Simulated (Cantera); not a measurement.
Mixture: C2H4 : O2 : N2 = 1 : 1.76 : 6.64 (molar parts), equivalence ratio 1.7, at 0.310 bar, adiabatic and at constant volume. Ignition delay is the time to a rise of 400 K.

Cantera simulation using GRI-Mech 3.0 (53 species, 325 reactions); the numbers are that mechanism's predictions, not measurements. GRI-Mech 3.0 was tuned for natural gas; its chemistry of ethylene as a main component is partial and can be far from experiment.

Question: What does this change do: pressure from 0.310 bar to 0.350 bar?

Answer: 
```csv
quantity,before,after
delay at 1025 K,87.7 ms,96.8 ms
delay at 1125 K,2.84 ms,2.94 ms
delay at 1225 K,0.447 ms,0.416 ms
delay at 1325 K,0.192 ms,0.173 ms
delay at 1425 K,0.110 ms,98.1 µs
delay at 1525 K,71.5 µs,63.7 µs
delay at 1625 K,50.4 µs,44.8 µs
apparent activation energy between 1425 and 1625 K,75 kJ/mol,75 kJ/mol
```

Question: What does this change do: constant pressure in place of constant volume?

Answer: 
| quantity | before | after |
|---|---|---|
| delay at 1025 K | 87.7 ms | 87.8 ms |
| delay at 1125 K | 2.84 ms | 2.86 ms |
| delay at 1225 K | 0.447 ms | 0.459 ms |
| delay at 1325 K | 0.192 ms | 0.200 ms |
| delay at 1425 K | 0.110 ms | 0.116 ms |
| delay at 1525 K | 71.5 µs | 76.3 µs |
| delay at 1625 K | 50.4 µs | 54.4 µs |
| apparent activation energy between 1425 and 1625 K | 75 kJ/mol | 73 kJ/mol |
